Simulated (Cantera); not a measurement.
An isothermal, constant-pressure homogeneous reactor starts with CH4 : CO2 = 1 : 0.73 (molar parts), at 2200 K and 4.93 atm. Integrator tolerance rtol = 1e-08.

Model: GRI-Mech 3.0 (53 species, 325 reactions), integrated in Cantera.

Question: What does this change do: temperature 2200 to 1225 K?

Answer: 
| quantity | before | after |
|---|---|---|
| x(CH4) at 300 s | 0.00197 (gas-phase equilibrium 0.00197) | 0.347 (gas-phase equilibrium 0.0902) |
| x(CO2) at 300 s | 1.81e-6 (gas-phase equilibrium 1.82e-6) | 0.234 (gas-phase equilibrium 0.00199) |
| x(OH) at 300 s | 5.83e-9 (gas-phase equilibrium 5.87e-9) | 7.02e-10 (gas-phase equilibrium 5.50e-12) |
| x(CO) at 300 s | 0.423 (gas-phase equilibrium 0.423) | 0.147 (gas-phase equilibrium 0.455) |
| x(CH2CO) at 300 s | 1.33e-6 (gas-phase equilibrium 1.33e-6) | 5.25e-6 (gas-phase equilibrium 1.16e-7) |
| x(HO2) at 300 s | <1e-12 (gas-phase equilibrium <1e-12) | <1e-12 (gas-phase equilibrium <1e-12) |
| x(H2O2) at 300 s | <1e-12 (gas-phase equilibrium <1e-12) | <1e-12 (gas-phase equilibrium <1e-12) |
